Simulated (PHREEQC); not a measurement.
KOH is added in steps, without added water, to 1 kg of water holding 0.052 mol/kgw CdCl2, 0.0035 mol/kgw CaCl2 and 0.0049 mol/kgw HCl, at 25 °C. Oxygen alone is held at its pressure in air (log pO2 = -0.68). No CO2 enters from the air. Nothing may precipitate in this run.

Base run: PHREEQC, ion-association model, wateq4f.dat. Each further column changes one thing. The table gives Cd+2 (mol/kgw).

```json
[
 {"KOH added (mol)": "0", "base": "0.0129", "all activity coefficients set to 1": "0.00629", "metal-ligand complexes left out": "0.0520", "Davies equation for every ion": "0.0127", "Debye-Hückel limiting law": "0.0176"},
 {"KOH added (mol)": "0.0084", "base": "0.0120", "all activity coefficients set to 1": "0.00583", "metal-ligand complexes left out": "0.0472", "Davies equation for every ion": "0.0119", "Debye-Hückel limiting law": "0.0164"},
 {"KOH added (mol)": "0.0189", "base": "0.00941", "all activity coefficients set to 1": "0.00450", "metal-ligand complexes left out": "0.0358", "Davies equation for every ion": "0.00928", "Debye-Hückel limiting law": "0.0127"},
 {"KOH added (mol)": "0.0273", "base": "0.00735", "all activity coefficients set to 1": "0.00347", "metal-ligand complexes left out": "0.0291", "Davies equation for every ion": "0.00725", "Debye-Hückel limiting law": "0.00982"},
 {"KOH added (mol)": "0.0378", "base": "0.00483", "all activity coefficients set to 1": "0.00222", "metal-ligand complexes left out": "0.0228", "Davies equation for every ion": "0.00477", "Debye-Hückel limiting law": "0.00642"},
 {"KOH added (mol)": "0.0462", "base": "0.00294", "all activity coefficients set to 1": "0.00130", "metal-ligand complexes left out": "0.0187", "Davies equation for every ion": "0.00290", "Debye-Hückel limiting law": "0.00394"},
 {"KOH added (mol)": "0.0567", "base": "0.00109", "all activity coefficients set to 1": "0.000394", "metal-ligand complexes left out": "0.0143", "Davies equation for every ion": "0.00107", "Debye-Hückel limiting law": "0.00158"},
 {"KOH added (mol)": "0.0651", "base": "0.000415", "all activity coefficients set to 1": "0.000118", "metal-ligand complexes left out": "0.0112", "Davies equation for every ion": "0.000404", "Debye-Hückel limiting law": "0.000666"},
 {"KOH added (mol)": "0.0756", "base": "0.000150", "all activity coefficients set to 1": "3.71e-5", "metal-ligand complexes left out": "0.00776", "Davies equation for every ion": "0.000145", "Debye-Hückel limiting law": "0.000264"},
 {"KOH added (mol)": "0.084", "base": "7.74e-5", "all activity coefficients set to 1": "1.79e-5", "metal-ligand complexes left out": "0.00531", "Davies equation for every ion": "7.45e-5", "Debye-Hückel limiting law": "0.000145"}
]
```

In at least one series the solution becomes supersaturated in solids that the run did not let form, among them Cd(OH)2, CdOHCl.
